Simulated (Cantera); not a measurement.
Source: NASA polynomial tables (part measured, part estimated), evaluated in Cantera. Values are per mole of reaction as written; species without (g) are pure solids or liquids, kept so even where they would boil at 1 bar. VN, VO: taken at fixed stoichiometry.

Between 300 and 1925 K, where is each reaction favourable under standard conditions?
- 5 V2O3 ⇌ 3 V2O5 + 4 V
- 3 V + V2O5 ⇌ 5 VO
- 2 NO(g) + V2O4 ⇌ 3 O2(g) + 2 VN


- 5 V2O3 ⇌ 3 V2O5 + 4 V: ΔG° is 1437 kJ at 300 K and 1257 kJ at 1925 K; it stays positive (K < 1). ΔH° is 1576 kJ and ΔS° 165 J/K at 1925 K.
- 3 V + V2O5 ⇌ 5 VO: ΔG° is -602 kJ at 300 K and -542 kJ at 1925 K; it stays negative (K > 1). ΔH° is -618 kJ and ΔS° -40 J/K at 1925 K.
- 2 NO(g) + V2O4 ⇌ 3 O2(g) + 2 VN: ΔG° is 761 kJ at 300 K and 575 kJ at 1925 K; it stays positive (K < 1). ΔH° is 659 kJ and ΔS° 44 J/K at 1925 K.
